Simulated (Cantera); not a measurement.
Feed: 1 mol CCl4, 0.089 mol H2, at 1725 K and 7800 Pa.

Method: chemical equilibrium by Gibbs-energy minimisation in Cantera with the NASA 1993 tables (ideal gas, pure condensed phases). Candidate condensed phases: C, C6H6, C7H8, C8H18; 91 gas species. Equilibrium is a limit: real reactors are often held back by kinetics, nucleation or transport.

Base state: Cl 0.511, Cl2 0.426, HCl 0.0634, C2Cl2 3.64e-5 (mole fractions); condensed: C(graphite).

Question: What changes in the equilibrium state with this change: H2 from 0.089 to 4.7 mol?

Answer: 
| species | before | after |
|---|---|---|
| HCl | 0.0634 | 0.596 |
| H2 | 4.09e-9 | 0.403 |
| Cl | 0.511 | 0.000484 |
| Cl2 | 0.426 | 3.82e-7 |
| C2H2 (acetylene) | <1e-9 | 3.71e-5 |
| C2Cl2 | 3.64e-5 | <1e-9 |
| CH4 | <1e-9 | 1.26e-5 |
| H | 4.25e-8 | 0.000422 |
| C(graphite), mol | 1.000 | 0.999 |

Question: What changes in the equilibrium state with this change: temperature from 1725 K to 3223.15 K?

Answer: 
| species | before | after |
|---|---|---|
| Cl | 0.511 | 0.912 |
| C3 | <1e-9 | 0.0364 |
| HCl | 0.0634 | 0.0219 |
| Cl2 | 0.426 | 0.000347 |
| H | 4.25e-8 | 0.0185 |
| C | <1e-9 | 0.00468 |
| C2 | <1e-9 | 0.00386 |
| C5 | <1e-9 | 0.00125 |
| C2H | <1e-9 | 0.000485 |
| C(graphite), mol | 1.000 | 0.443 |
The tables' values for CCl are old estimates; treat these amounts as uncertain.
